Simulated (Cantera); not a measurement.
A perfectly stirred reactor is fed with C₂H₄ : O₂ : N₂ = 1 : 6.98 : 26.2 (molar parts), equivalence ratio 0.43, at 1.00 bar; it is adiabatic with a 775 K inlet, and is followed from long to short residence time, starting on the burning branch (τ in s: 0.26, 0.084, 0.028, 0.0092, 0.003, 0.001, 0.00033, 0.00011, 3.6e-05).

Detailed kinetics in Cantera: GRI-Mech 3.0 (53 species, 325 reactions). GRI-Mech 3.0 was tuned for natural gas; its chemistry of ethylene as a main component is partial and can be far from experiment.

x: mole fraction; the columns are a selection and need not sum to one.

```
τ (s)    T (K)    x C₂H₄   x O₂    x CH₃       x O     x C₂H
-------  -----  --------  -----  -------  --------  --------
0.26      1838   1.95e-6  0.116  1.04e-7  0.000165  6.59e-10
0.084     1833         ?  0.116        ?         ?         ?
0.028     1825   7.35e-6  0.116  5.66e-7  0.000611   2.46e-9
0.0092    1810   1.35e-5  0.116  1.20e-6   0.00119   4.24e-9
0.0030    1782         ?  0.116        ?         ?         ?
0.0010    1736   5.04e-5  0.117  5.17e-6   0.00373   1.05e-8
0.00033   1665  0.000118  0.119  1.19e-5   0.00526   1.58e-8
0.00011   1561  0.000394  0.126  3.58e-5   0.00497   2.72e-8
3.6e-5     775    0.0293  0.204   <1e-12    <1e-12    <1e-12
```

Problem. Fill in the missing entries.

Solution. 
- 0.084, x C₂H₄: 3.94e-6
- 0.084, x CH₃: 2.55e-7
- 0.084, x O: 0.000313
- 0.084, x C₂H: 1.34e-9
- 0.0030, x C₂H₄: 2.54e-5
- 0.0030, x CH₃: 2.49e-6
- 0.0030, x O: 0.00222
- 0.0030, x C₂H: 6.90e-9
